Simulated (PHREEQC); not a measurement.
PHREEQC input (ion-association model, phreeqc.dat):

```
SOLUTION 1
  temp 60
  units mol/kgw
  pH 7 charge
  S(6) 0.0216
  Cu(2) 0.0016
  Cl 0.2811
  Zn 0.14
  Na 0.04
END
```

Output:

```
Initial solution 1.

-----------------------------Solution composition------------------------------

	Elements           Molality       Moles

	Cl                2.811e-01   2.811e-01
	Cu(2)             1.600e-03   1.600e-03
	Na                4.000e-02   4.000e-02
	S(6)              2.160e-02   2.160e-02
	Zn                1.400e-01   1.400e-01

----------------------------Description of solution----------------------------

                                       pH  =   3.250      Charge balance
                                       pe  =   4.000
    Specific Conductance (µS/cm,  60°C)  = 37338
                        Density (g/cm³)  =   1.00193
                               Volume (L)  =   1.02024
                        Activity of water  =   0.993
                 Ionic strength (mol/kgw)  =   3.357e-01
                       Mass of water (kg)  =   1.000e+00
                 Total alkalinity (eq/kg)  =  -1.100e-03
                       Temperature (°C)  =  60.00
                  Electrical balance (eq)  =   9.299e-12
 Percent error, 100*(Cat-|An|)/(Cat+|An|)  =   0.00
                               Iterations  =  11
                                  Total H  = 1.110135e+02
                                  Total O  = 5.559262e+01

----------------------------Distribution of species----------------------------

                                               Log       Log       Log    mole V
   Species          Molality    Activity  Molality  Activity     Gamma  cm³/mol

   H+              7.328e-04   5.620e-04    -3.135    -3.250    -0.115      0.00
   OH-             2.633e-10   1.706e-10    -9.580    -9.768    -0.188     -2.87
   H2O             5.551e+01   9.930e-01     1.744    -0.003     0.000     18.32
Cl            2.811e-01
   Cl-             2.221e-01   1.468e-01    -0.653    -0.833    -0.180     18.73
   ZnCl+           4.300e-02   2.853e-02    -1.367    -1.545    -0.178      7.54
   ZnCl2           4.602e-03   4.972e-03    -2.337    -2.303     0.034     56.45
   ZnCl3-          1.489e-03   9.880e-04    -2.827    -3.005    -0.178     16.83
   CuCl+           6.071e-04   4.028e-04    -3.217    -3.395    -0.178     -4.32
   ZnCl4-2         4.090e-04   9.314e-05    -3.388    -4.031    -0.643    151.72
   CuCl2           4.123e-05   4.454e-05    -4.385    -4.351     0.034     58.02
   ZnOHCl          1.442e-07   1.558e-07    -6.841    -6.807     0.034     (0)
   CuCl3-          6.089e-08   4.040e-08    -7.215    -7.394    -0.178     (0)
   CuCl4-2         2.694e-10   6.136e-11    -9.570   -10.212    -0.643     (0)
Cu(2)         1.600e-03
   Cu+2            8.460e-04   2.200e-04    -3.073    -3.658    -0.585    -26.05
   CuCl+           6.071e-04   4.028e-04    -3.217    -3.395    -0.178     -4.32
   CuSO4           1.056e-04   1.141e-04    -3.976    -3.943     0.034     15.99
   CuCl2           4.123e-05   4.454e-05    -4.385    -4.351     0.034     58.02
   CuCl3-          6.089e-08   4.040e-08    -7.215    -7.394    -0.178     (0)
   CuOH+           5.858e-09   3.887e-09    -8.232    -8.410    -0.178     (0)
   Cu2(OH)2+2      5.649e-10   1.482e-10    -9.248    -9.829    -0.581     (0)
   CuCl4-2         2.694e-10   6.136e-11    -9.570   -10.212    -0.643     (0)
   Cu(OH)2         1.328e-11   1.435e-11   -10.877   -10.843     0.034     (0)
   Cu(OH)3-        2.134e-21   1.527e-21   -20.671   -20.816    -0.145     (0)
   Cu(OH)4-2       2.053e-30   5.385e-31   -29.688   -30.269    -0.581     (0)
H(0)          3.030e-18
   H2              1.515e-18   1.637e-18   -17.820   -17.786     0.034     28.58
Na            4.000e-02
   Na+             3.950e-02   2.802e-02    -1.403    -1.553    -0.149      0.34
   NaSO4-          5.003e-04   3.505e-04    -3.301    -3.455    -0.155     17.15
   NaOH            4.424e-22   4.780e-22   -21.354   -21.321     0.034     (0)
O(0)          0.000e+00
   O2              0.000e+00   0.000e+00   -46.739   -46.705     0.034     32.38
S(6)          2.160e-02
   ZnSO4           1.026e-02   1.108e-02    -1.989    -1.955     0.034     17.98
   SO4-2           9.267e-03   2.046e-03    -2.033    -2.689    -0.656     18.88
   Zn(SO4)2-2      5.519e-04   1.448e-04    -3.258    -3.839    -0.581      9.11
   NaSO4-          5.003e-04   3.505e-04    -3.301    -3.455    -0.155     17.15
   HSO4-           3.679e-04   2.633e-04    -3.434    -3.580    -0.145     42.05
   CuSO4           1.056e-04   1.141e-04    -3.976    -3.943     0.034     15.99
Zn            1.400e-01
   Zn+2            7.969e-02   1.815e-02    -1.099    -1.741    -0.643    -25.93
   ZnCl+           4.300e-02   2.853e-02    -1.367    -1.545    -0.178      7.54
   ZnSO4           1.026e-02   1.108e-02    -1.989    -1.955     0.034     17.98
   ZnCl2           4.602e-03   4.972e-03    -2.337    -2.303     0.034     56.45
   ZnCl3-          1.489e-03   9.880e-04    -2.827    -3.005    -0.178     16.83
   Zn(SO4)2-2      5.519e-04   1.448e-04    -3.258    -3.839    -0.581      9.11
   ZnCl4-2         4.090e-04   9.314e-05    -3.388    -4.031    -0.643    151.72
   ZnOH+           5.287e-07   3.784e-07    -6.277    -6.422    -0.145     (0)
   ZnOHCl          1.442e-07   1.558e-07    -6.841    -6.807     0.034     (0)
   Zn(OH)2         6.602e-13   7.132e-13   -12.180   -12.147     0.034     (0)
   Zn(OH)3-        5.568e-21   3.985e-21   -20.254   -20.400    -0.145     (0)
   Zn(OH)4-2       4.254e-30   1.116e-30   -29.371   -29.952    -0.581     (0)

------------------------------Saturation indices-------------------------------

  Phase               SI** log IAP   log K(333 K,   1 atm)

  H2(g)           -14.65    -17.79   -3.14  H2
  H2O(g)           -0.71     -0.00    0.71  H2O
  Halite           -3.98     -2.39    1.60  NaCl
  O2(g)           -43.64    -46.71   -3.06  O2
  Zn(OH)2(e)       -6.75      4.75   11.50  Zn(OH)2

**For a gas, SI = log10(fugacity). Fugacity = pressure * phi / 1 atm.
  For ideal gases, phi = 1.
```

This is a speciation only: nothing precipitates in the calculation. Species that the database lacks are ignored. At this temperature some constants are extrapolated from 25 °C, and those without enthalpy data are left unchanged. Rows of some solids may be left out of the saturation table. The pe isn't typed and stays at its default of 4, so the indices of metals, sulfur and redox gases mean little. The printed conductance leaves out ions that have no diffusion coefficient in the database. Solids whose constants lack an enthalpy keep their 25 °C log K in the table.
